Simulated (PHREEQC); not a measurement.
Part of a PHREEQC output (ion-association model, phreeqc.dat) (species under 1e-09 mol/kgw left out):

```
Initial solution 1.

-----------------------------Solution composition------------------------------

	Elements           Molality       Moles

	Ba                1.170e-05   1.170e-05
	Ca                1.600e-03   1.600e-03
	Cl                1.050e-02   1.050e-02
	Cu(2)             5.240e-04   5.240e-04
	K                 1.580e-03   1.580e-03
	Mg                2.740e-03   2.740e-03
	N(5)              1.760e-04   1.760e-04
	Na                2.140e-02   2.140e-02
	S(6)              1.300e-02   1.300e-02

----------------------------Description of solution----------------------------

                                       pH  =   3.280
                                       pe  =  12.100
    Specific Conductance (µS/cm,  87°C)  = 8792
                        Density (g/cm³)  =   0.96923
                               Volume (L)  =   1.03417
                        Activity of water  =   0.999
                 Ionic strength (mol/kgw)  =   4.017e-02
                       Mass of water (kg)  =   1.000e+00
                 Total alkalinity (eq/kg)  =  -1.860e-03
                       Temperature (°C)  =  87.00
                  Electrical balance (eq)  =  -2.085e-03
 Percent error, 100*(Cat-|An|)/(Cat+|An|)  =  -3.60
                               Iterations  =   6
                                  Total H  = 1.110143e+02
                                  Total O  = 5.555874e+01

----------------------------Distribution of species----------------------------

                                               Log       Log       Log    mole V
   Species          Molality    Activity  Molality  Activity     Gamma  cm³/mol

   H+              6.197e-04   5.248e-04    -3.208    -3.280    -0.072      0.00
   H2O             5.551e+01   9.992e-01     1.744    -0.000     0.000     18.63
Ba            1.170e-05
   Ba+2            6.329e-06   2.763e-06    -5.199    -5.559    -0.360    -10.53
   BaSO4           5.371e-06   5.421e-06    -5.270    -5.266     0.004     (0)
Ca            1.600e-03
   Ca+2            1.089e-03   4.969e-04    -2.963    -3.304    -0.341    -18.35
   CaSO4           5.036e-04   5.083e-04    -3.298    -3.294     0.004      8.73
   CaHSO4+         7.362e-06   5.985e-06    -5.133    -5.223    -0.090     (0)
Cl            1.050e-02
   Cl-             1.045e-02   8.441e-03    -1.981    -2.074    -0.093     17.28
   CuCl+           5.014e-05   4.062e-05    -4.300    -4.391    -0.092     -7.53
   CuCl2           3.178e-07   3.207e-07    -6.498    -6.494     0.004     69.07
Cu(2)         5.240e-04
   Cu+2            3.101e-04   1.448e-04    -3.509    -3.839    -0.331    -27.94
   CuSO4           1.635e-04   1.650e-04    -3.787    -3.783     0.004     17.18
   CuCl+           5.014e-05   4.062e-05    -4.300    -4.391    -0.092     -7.53
   CuCl2           3.178e-07   3.207e-07    -6.498    -6.494     0.004     69.07
   CuOH+           3.404e-09   2.757e-09    -8.468    -8.560    -0.092     (0)
   Cu2(OH)2+2      1.245e-09   5.434e-10    -8.905    -9.265    -0.360     (0)
K             1.580e-03
   K+              1.482e-03   1.195e-03    -2.829    -2.923    -0.093     10.21
   KSO4-           9.793e-05   8.050e-05    -4.009    -4.094    -0.085     33.95
Mg            2.740e-03
   MgSO4           1.683e-03   1.699e-03    -2.774    -2.770     0.004      7.08
   Mg+2            1.057e-03   4.935e-04    -2.976    -3.307    -0.331    -23.71
N(5)          1.760e-04
   NO3-            1.760e-04   1.409e-04    -3.754    -3.851    -0.097     32.49
Na            2.140e-02
   Na+             2.084e-02   1.702e-02    -1.681    -1.769    -0.088      0.42
   NaSO4-          5.625e-04   4.624e-04    -3.250    -3.335    -0.085      9.81
O(0)          5.554e-08
   O2              2.777e-08   2.803e-08    -7.556    -7.552     0.004     33.43
S(6)          1.300e-02
   SO4-2           8.744e-03   3.914e-03    -2.058    -2.407    -0.349     15.49
   MgSO4           1.683e-03   1.699e-03    -2.774    -2.770     0.004      7.08
   HSO4-           1.233e-03   1.002e-03    -2.909    -2.999    -0.090     41.41
   NaSO4-          5.625e-04   4.624e-04    -3.250    -3.335    -0.085      9.81
   CaSO4           5.036e-04   5.083e-04    -3.298    -3.294     0.004      8.73
   CuSO4           1.635e-04   1.650e-04    -3.787    -3.783     0.004     17.18
   KSO4-           9.793e-05   8.050e-05    -4.009    -4.094    -0.085     33.95
   CaHSO4+         7.362e-06   5.985e-06    -5.133    -5.223    -0.090     (0)
   BaSO4           5.371e-06   5.421e-06    -5.270    -5.266     0.004     (0)

------------------------------Saturation indices-------------------------------

  Phase               SI** log IAP   log K(360 K,   1 atm)

  Barite            1.52     -7.97   -9.49  BaSO4
  Gypsum           -0.93     -5.71   -4.78  CaSO4:2H2O
  H2(g)           -31.01    -34.13   -3.12  H2
  H2O(g)           -0.21     -0.00    0.21  H2O
  Halite           -5.45     -3.84    1.61  NaCl
  O2(g)            -4.44     -7.55   -3.11  O2
  Sylvite          -6.15     -5.00    1.16  KCl

**For a gas, SI = log10(fugacity). Fugacity = pressure * phi / 1 atm.
  For ideal gases, phi = 1.
```

**Question.** What share of the K does its main species hold, and what mean charge does dissolved K carry?

**Answer.** K+ holds 94 % of the K; over all its species the charge per K is 0.88.

No solid was allowed to form. The solution is supersaturated, for example in Barite, so a real one may precipitate; this is no full list. At this temperature some constants are extrapolated from 25 °C, and those without enthalpy data are left unchanged. Rows of some solids may be left out of the saturation table. Solids whose constants lack an enthalpy keep their 25 °C log K in the table.
